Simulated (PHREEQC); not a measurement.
A made-up water analysis in mmol/kgw, 40 °C, pH 8, pe -2: Na 3.82; K 0.95; Ca 0.126; Mg 0.707; Cl 4.21; S(6) 0.473; Alkalinity (meq/kgw) 1.27; Ba 0.00221.

Valence states are taken as typed.

The numbers come from PHREEQC with the ion-association model, phreeqc.dat.

This is a speciation only: nothing precipitates in the calculation.

Question: Order these Ba species by the share of Ba that they hold, largest first: Ba+2, BaHCO3+, BaSO4, BaCO3.

Answer: Ba+2 (90 %), BaSO4 (8.9 %), BaHCO3+ (1.2 %), BaCO3 (0.29 %)

The pH is 8.00 and the ionic strength 0.00750 mol/kgw. The solution is supersaturated, for example in Barite, so a real one may precipitate; this is no full list. Constants without temperature data keep their 25 °C values here.
